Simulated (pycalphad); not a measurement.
Computed with pycalphad from the COST 507 light-alloy database (1999), at 1 atm. The data set is of 1999 and partly superseded.

Q: Which phases does Si-9 at.% Sn hold at 844 °C, with what compositions and amounts?

A: diamond (Si) with <0.01 at.% Sn and liquid with 99.03 at.% Sn. The lever rule gives (9 − 0.0)/(99.0 − 0.0) = 0.09 of liquid and 0.91 of diamond (Si).

Q: Which phases does Si-64 at.% Sn hold at 720 °C, with what compositions and amounts?

A: diamond (Si) with <0.01 at.% Sn and liquid with 99.67 at.% Sn. The lever rule gives (64 − 0.0)/(99.7 − 0.0) = 0.64 of liquid and 0.36 of diamond (Si).

Q: Which phases does Si-72 at.% Sn hold at 258 °C, with what compositions and amounts?

A: diamond (Si) with <0.01 at.% Sn and liquid with >99.99 at.% Sn. The lever rule gives (72 − 0.0)/(100.0 − 0.0) = 0.72 of liquid and 0.28 of diamond (Si).

Q: Which phases does Si-84 at.% Sn hold at 905 °C, with what compositions and amounts?

A: diamond (Si) with <0.01 at.% Sn and liquid with 98.4 at.% Sn. The lever rule gives (84 − 0.0)/(98.4 − 0.0) = 0.85 of liquid and 0.15 of diamond (Si).
